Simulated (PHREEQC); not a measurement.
PHREEQC input (ion-association model, phreeqc.dat):

```
SOLUTION 1
  temp 20
  units mol/kgw
  pH 7 charge
  N(-3) 0.16
  S(6) 0.00011
  K 0.00982
  P 0.0096
END
```

Output (species under 1e-12 mol/kgw left out):

```
Initial solution 1.

-----------------------------Solution composition------------------------------

	Elements           Molality       Moles

	K                 9.820e-03   9.820e-03
	N(-3)             1.600e-01   1.600e-01
	P                 9.600e-03   9.600e-03
	S(6)              1.100e-04   1.100e-04

----------------------------Description of solution----------------------------

                                       pH  =  10.642      Charge balance
                                       pe  =   4.000
    Specific Conductance (µS/cm,  20°C)  = 1966
                        Density (g/cm³)  =   0.99831
                               Volume (L)  =   1.00576
                        Activity of water  =   0.997
                 Ionic strength (mol/kgw)  =   3.043e-02
                       Mass of water (kg)  =   1.000e+00
                 Total alkalinity (eq/kg)  =   1.600e-01
                       Temperature (°C)  =  20.00
                  Electrical balance (eq)  =  -4.695e-15
 Percent error, 100*(Cat-|An|)/(Cat+|An|)  =  -0.00
                               Iterations  =  10
                                  Total H  = 1.115123e+02
                                  Total O  = 5.554541e+01

----------------------------Distribution of species----------------------------

                                               Log       Log       Log    mole V
   Species          Molality    Activity  Molality  Activity     Gamma  cm³/mol

   OH-             3.542e-04   2.990e-04    -3.451    -3.524    -0.074     -4.17
   H+              2.610e-11   2.282e-11   -10.583   -10.642    -0.058      0.00
   H2O             5.551e+01   9.969e-01     1.744    -0.001     0.000     18.05
K             9.820e-03
   K+              9.726e-03   8.220e-03    -2.012    -2.085    -0.073      8.95
   KHPO4-          9.079e-05   7.773e-05    -4.042    -4.109    -0.067     38.65
   KSO4-           3.266e-06   2.796e-06    -5.486    -5.553    -0.067     34.09
N(-3)         1.600e-01
   NH3             1.497e-01   1.507e-01    -0.825    -0.822     0.003     24.19
   NH4+            1.033e-02   8.647e-03    -1.986    -2.063    -0.077     17.90
   NH4SO4-         6.931e-06   5.893e-06    -5.159    -5.230    -0.071     36.22
P             9.600e-03
   HPO4-2          9.124e-03   4.850e-03    -2.040    -2.314    -0.274      7.37
   PO4-3           3.832e-04   8.654e-05    -3.417    -4.063    -0.646    -21.68
   KHPO4-          9.079e-05   7.773e-05    -4.042    -4.109    -0.067     38.65
   H2PO4-          2.142e-06   1.834e-06    -5.669    -5.737    -0.067     33.48
S(6)          1.100e-04
   SO4-2           9.980e-05   5.290e-05    -4.001    -4.277    -0.276     14.31
   NH4SO4-         6.931e-06   5.893e-06    -5.159    -5.230    -0.071     36.22
   KSO4-           3.266e-06   2.796e-06    -5.486    -5.553    -0.067     34.09

------------------------------Saturation indices-------------------------------

  Phase               SI** log IAP   log K(293 K,   1 atm)

  H2(g)           -29.32    -32.41   -3.09  H2
  H2O(g)           -1.63     -0.00    1.63  H2O
  NH3(g)           -2.72     -0.82    1.90  NH3
  O2(g)           -26.35    -29.20   -2.85  O2

**For a gas, SI = log10(fugacity). Fugacity = pressure * phi / 1 atm.
  For ideal gases, phi = 1.
```

Precipitation was switched off in this run. Species that the database lacks are ignored. Rows of some solids may be left out of the saturation table. The pe isn't typed and stays at its default of 4, so the indices of metals, sulfur and redox gases mean little.
